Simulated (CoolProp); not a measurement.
The fluid at 396.6 K and 1.92 MPa is throttled through a valve to 1 MPa with no heat exchange. The same conditions are run with several fluids, on thermodynamics alone (safety and materials aside).

The numbers come from the reference Helmholtz-energy equation of state of each fluid (dimethyl ether: Wu 2011; R1234ze(E): Thol 2016; sulfur dioxide: Gao 2016; R22: Kamei 1995; chloromethane (R40): Thol 2014) in CoolProp.

Rank dimethyl ether, R1234ze(E), sulfur dioxide, R22, chloromethane (R40) by temperature change (K), highest first.

R1234ze(E) (-9.3), R22 (-9.4), dimethyl ether (-9.7), chloromethane (R40) (-14.4), sulfur dioxide (-15.3)

| fluid | final density (kg/m³) |
|---|---|
| dimethyl ether | 15.5 |
| R1234ze(E) | 39.3 |
| sulfur dioxide | 21.8 |
| R22 | 28.6 |
| chloromethane (R40) | 17.2 |
